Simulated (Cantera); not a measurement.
Input (Python, Cantera) and output of one run.

```python
import numpy as np
import cantera as ct

gas_names = """
    Electron C C+ C- CCL CCL2 CCL3 CCL4 C2 C2+ C2- C2CL2 C2CL4 C2CL6 C3 C4 C5 CL CL+ CL- CL2 Si Si+ SiC
    SiC2 SiCL SiCL2 SiCL3 SiCL4 Si2 Si2C Si3
""".split()
cond_names = """
    C(gr) Si(cr) Si(L) SiC(b)
""".split()


# ... load() reads the species with a 1 bar reference pressure and builds the phases ...
atoms = {
    'CCl4': {'C': 1, 'CL': 4},
    'Si': {'Si': 1},
}
top_T = {'C(gr)': 4500, 'SiC(b)': 3050}  # K; cautious upper limits of use, not melting points


# ... equilibrate(T, P, feed) seeds the gas with the atoms and calls Mixture.equilibrate('TP', solver="vcs", rtol=1e-11, max_steps=5000) ...
results = []
feed = {'CCl4': 1, 'Si': 0.78}  # mol
P = 29  # Pa
for T in [2000, 2250, 2500, 2750, 3000, 3250, 3500, 3750, 4000, 4250, 4500, 4750, 5000]:
    mix = equilibrate(T, P, feed)
    results.append((T, P, feed, dict(zip(mix.species_names, mix.species_moles))))

top = {s: max(r[3][s] / sum(r[3][g] for g in gas_names) for r in results) for s in gas_names}
cols = sorted((s for s in top if top[s] > 1e-05), key=lambda s: -top[s])[:8]
seen = [c for c in cond_names if any(r[3].get(c, 0) > 1e-12 for r in results)]
print("log10 of partial pressures in bar; condensed amounts in mol")
print(f"{'T/K':>10s}" + "".join(f"{s[:9]:>10s}" for s in cols + seen))
for T, P, feed, n in results:
    ng = sum(n[g] for g in gas_names)
    print(f"{T:10.4g}" + "".join(f"{np.log10(max(n[s] / ng * P / 1e5, 1e-99)):10.3f}" for s in cols)
          + "".join(f"{n.get(c, 0):10.4g}" for c in seen))
```

It prints:

```
log10 of partial pressures in bar; condensed amounts in mol
       T/K        CL     SiCL2         C        Si      SiC2  Electron       Si+        C3     C(gr)
      2000    -3.660    -4.169   -10.517    -7.424    -8.807   -14.379   -11.702   -10.557         1
      2250    -3.646    -4.302    -8.439    -5.040    -5.976   -11.421    -9.866    -8.187    0.9732
      2500    -3.618    -5.701    -6.779    -4.458    -5.044    -9.748    -9.018    -6.304    0.6766
      2750    -3.637    -7.430    -5.503    -4.479    -4.942    -8.713    -8.479    -5.012         0
      3000    -3.658    -8.793    -4.809    -4.403    -5.504    -7.920    -7.858    -5.046         0
      3250    -3.686   -10.028    -4.414    -4.401    -6.426    -7.328    -7.311    -5.655         0
      3500    -3.696   -11.071    -4.317    -4.408    -7.708    -6.835    -6.830    -6.903         0
      3750    -3.698   -11.961    -4.304    -4.412    -8.959    -6.408    -6.406    -8.199         0
      4000    -3.699   -12.743    -4.302    -4.419   -10.075    -6.036    -6.035    -9.362         0
      4250    -3.700   -13.443    -4.303    -4.433   -11.072    -5.709    -5.708   -10.397         0
      4500    -3.703   -14.082    -4.305    -4.458   -11.974    -5.423    -5.423   -11.322         0
      4750    -3.708   -14.679    -4.310    -4.501   -12.804    -5.176    -5.177   -12.156         0
      5000    -3.714   -15.252    -4.316    -4.570   -13.586    -4.968    -4.969   -12.914         0
```

Equilibrium computed with Cantera from the NASA thermochemical tables; the gas is ideal and each condensed phase is pure. The tables' values for SiCl, SiCl3, CCl are old estimates; treat these amounts as uncertain.
